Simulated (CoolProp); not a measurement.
The fluid at 293.15 K and 0.0239 MPa is compressed adiabatically to 0.189 MPa with isentropic efficiency 0.7. The same conditions are run with several fluids, on thermodynamics alone (safety and materials aside).

Computed with CoolProp (reference Helmholtz-energy equation of state of each fluid (the fluoroketone C6F12O (FK-5-1-12): McLinden 2015; dimethyl ether: Wu 2011; R1336mzz(E): Akasaka 2023; R1234yf: Lemmon 2022; dry air: Lemmon 2000)). Blends and air are pseudo-pure fits.

```csv
fluid,work (kJ/kg),final temperature (K),final phase,final density (kg/m³)
the fluoroketone C6F12O (FK-5-1-12),20.7,341.5,"two-phase, vapour fraction 0.770",30.2
dimethyl ether,176,405.9,gas,2.61
R1336mzz(E),45.8,350.2,gas,11.1
R1234yf,67.9,366.2,gas,7.22
dry air,338,623.3,gas,1.06
```
